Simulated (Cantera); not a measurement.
Cantera with NASA thermochemical tables; ideal gases at 1 bar, condensed phases pure. Values are per mole of reaction as written; species without (g) are pure solids or liquids, kept so even where they would boil at 1 bar.

4 BaO + N2(g) ⇌ 4 Ba + 2 NO2(g)

| T (K) | ΔH° (kJ) | ΔS° (J/K) | ΔG° (kJ) | log10 K | condensed phases |
|---|---|---|---|---|---|
| 300 | ___ | ___ | ___ | ___ | BaO(s), Ba(s) |
| 1323 | 2282.5 | 259.6 | 1939.0 | -76.56 | BaO(s), Ba(l) |
| 1348 | 2282.5 | 259.6 | 1932.6 | -74.88 | BaO(s), Ba(l) |
| 1373 | 2282.4 | 259.5 | 1926.1 | -73.27 | BaO(s), Ba(l) |
| 1398 | 2282.3 | 259.5 | 1919.6 | -71.72 | BaO(s), Ba(l) |
| 1423 | 2282.2 | 259.4 | 1913.1 | -70.22 | BaO(s), Ba(l) |
| 1448 | ___ | ___ | ___ | ___ | BaO(s), Ba(l) |
| 1473 | ___ | ___ | ___ | ___ | BaO(s), Ba(l) |
| 1498 | 2281.8 | 259.1 | 1893.7 | -66.03 | BaO(s), Ba(l) |
| 1523 | 2281.7 | 259.0 | 1887.2 | -64.72 | BaO(s), Ba(l) |

### Question
Some entries are withheld; supply them.

### Answer

- 300, ΔH° (kJ): 2260.8
- 300, ΔS° (J/K): 249.7
- 300, ΔG° (kJ): 2185.9
- 300, log10 K: -380.59
- 1448, ΔH° (kJ): 2282.1
- 1448, ΔS° (J/K): 259.3
- 1448, ΔG° (kJ): 1906.6
- 1448, log10 K: -68.78
- 1473, ΔH° (kJ): 2282.0
- 1473, ΔS° (J/K): 259.2
- 1473, ΔG° (kJ): 1900.1
- 1473, log10 K: -67.38
